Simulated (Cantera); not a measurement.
A perfectly stirred reactor is fed with C2H6 : O2 : N2 = 1 : 7.45 : 32 (molar parts), at 210000 Pa; it is adiabatic with a 373 K inlet, and is followed from long to short residence time, starting on the burning branch (τ in s: 0.036, 0.016, 0.0068, 0.003, 0.0013, 0.00057, 0.00025, 0.00011, 4.8e-05, 2.1e-05).

Model: GRI-Mech 3.0 (53 species, 325 reactions), integrated in Cantera.

Task: What does this change do: inlet temperature 373 to 425 K?

Result: 
| quantity | before | after |
|---|---|---|
| blow-out, bracketed by the residence times tried | burning at 6.80 ms, out at 3.00 ms | burning at 3.00 ms, out at 1.30 ms |
| x(C2H6) at τ = 36.0 ms | 1.10e-5 | 8.15e-6 |
| x(O2) at τ = 36.0 ms | 0.0970 | 0.0968 |
| x(HO2) at τ = 36.0 ms | 1.13e-5 | 8.69e-6 |
| x(CH2CO) at τ = 36.0 ms | 1.62e-5 | 1.27e-5 |
| x(H2) at τ = 36.0 ms | 3.44e-5 | 3.43e-5 |
| x(C2H6) at τ = 0.570 ms | 0.0247 | 0.0247 |
| x(O2) at τ = 0.570 ms | 0.184 | 0.184 |
| x(HO2) at τ = 0.570 ms | <1e-12 | <1e-12 |
| x(CH2CO) at τ = 0.570 ms | <1e-12 | <1e-12 |
| x(H2) at τ = 0.570 ms | <1e-12 | <1e-12 |
